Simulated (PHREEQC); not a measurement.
PHREEQC input (ion-association model, wateq4f.dat):

```
SOLUTION 1
  temp 10
  units mmol/kgw
  pH 7 charge
  F 20.5
  N(-3) 8.5
END
```

Output (species under 1e-10 mol/kgw left out):

```
Initial solution 1.

-----------------------------Solution composition------------------------------

	Elements           Molality       Moles

	F                 2.050e-02   2.050e-02
	N(-3)             8.500e-03   8.500e-03

----------------------------Description of solution----------------------------

                                       pH  =   2.997      Charge balance
                                       pe  =   4.000
                        Activity of water  =   1.000
                 Ionic strength (mol/kgw)  =   9.600e-03
                       Mass of water (kg)  =   1.000e+00
                 Total alkalinity (eq/kg)  =  -1.200e-02
                       Temperature (°C)  =  10.00
                  Electrical balance (eq)  =  -2.883e-14
 Percent error, 100*(Cat-|An|)/(Cat+|An|)  =  -0.00
                               Iterations  =   7
                                  Total H  = 1.110584e+02
                                  Total O  = 5.550622e+01

----------------------------Distribution of species----------------------------

                                               Log       Log       Log    mole V
   Species          Molality    Activity  Molality  Activity     Gamma  cm³/mol

   H+              1.100e-03   1.008e-03    -2.959    -2.997    -0.038      0.00
   H2O             5.551e+01   9.995e-01     1.744    -0.000     0.000     18.02
F             2.050e-02
   HF              9.760e-03   9.781e-03    -2.011    -2.010     0.001     (0)
   F-              9.298e-03   8.404e-03    -2.032    -2.075    -0.044     (0)
   H2F2            4.195e-04   4.204e-04    -3.377    -3.376     0.001     (0)
   HF2-            3.017e-04   2.727e-04    -3.520    -3.564    -0.044     (0)
N(-3)         8.500e-03
   NH4+            8.500e-03   7.699e-03    -2.071    -2.114    -0.043     (0)
   NH3             1.424e-09   1.424e-09    -8.847    -8.847     0.000     (0)

------------------------------Saturation indices-------------------------------

  Phase               SI** log IAP   log K(283 K,   1 atm)

  H2(g)           -13.99    -17.08   -3.08  H2
  H2O(g)           -1.92     -0.00    1.92  H2O
  NH3(g)          -10.93     -8.85    2.09  NH3
  O2(g)           -60.56    -63.33   -2.77  O2

**For a gas, SI = log10(fugacity). Fugacity = pressure * phi / 1 atm.
  For ideal gases, phi = 1.
```

This is a speciation only: nothing precipitates in the calculation. Away from 25 °C the constants follow the database's enthalpies or fits; those with neither stay at their 25 °C values. Rows of some solids may be left out of the saturation table. The pe isn't typed and stays at its default of 4, so the indices of metals, sulfur and redox gases mean little. Solids whose constants lack an enthalpy keep their 25 °C log K in the table.
